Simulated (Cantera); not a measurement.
Mixture: 8.34 % C2H4, 19.3 % O2, 72.4 % N2, at 11.8 atm, adiabatic and at constant volume. Ignition delay is the time to a rise of 400 K.

Detailed kinetics in Cantera: GRI-Mech 3.0 (53 species, 325 reactions). GRI-Mech 3.0 was tuned for natural gas; its chemistry of ethylene as a main component is partial and can be far from experiment. The pressure lies above the range GRI-Mech 3.0 was tuned for (to about 10 atm).

Question: Predict: delay at 1198 K; delay at 1298 K; delay at 1398 K; delay at 1498 K; delay at 1598 K; apparent activation energy between 1548 and 1648 K.

Answer: delay at 1198 K: 1.03 ms
delay at 1298 K: 0.103 ms
delay at 1398 K: 15.7 µs
delay at 1498 K: 4.72 µs
delay at 1598 K: 2.39 µs
apparent activation energy between 1548 and 1648 K: 120 kJ/mol
